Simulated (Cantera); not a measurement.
Mixture: 3.62 % C2H4, 17.5 % O2, 78.9 % N2, equivalence ratio 0.62, at 31.0 bar, adiabatic and at constant pressure. Ignition delay is the time to a rise of 400 K.

Cantera simulation using GRI-Mech 3.0 (53 species, 325 reactions); the numbers are that mechanism's predictions, not measurements. GRI-Mech 3.0 was tuned for natural gas; its chemistry of ethylene as a main component is partial and can be far from experiment. The pressure lies above the range GRI-Mech 3.0 was tuned for (to about 10 atm).

Q: Predict: delay at 1225 K; delay at 1300 K; delay at 1375 K; delay at 1450 K; delay at 1525 K; apparent activation energy between 1375 and 1525 K.

A: 
| Quantity | Value |
|---|---|
| delay at 1225 K | 0.742 ms |
| delay at 1300 K | 0.169 ms |
| delay at 1375 K | 43.1 µs |
| delay at 1450 K | 12.6 µs |
| delay at 1525 K | 4.58 µs |
| apparent activation energy between 1375 and 1525 K | 260 kJ/mol |
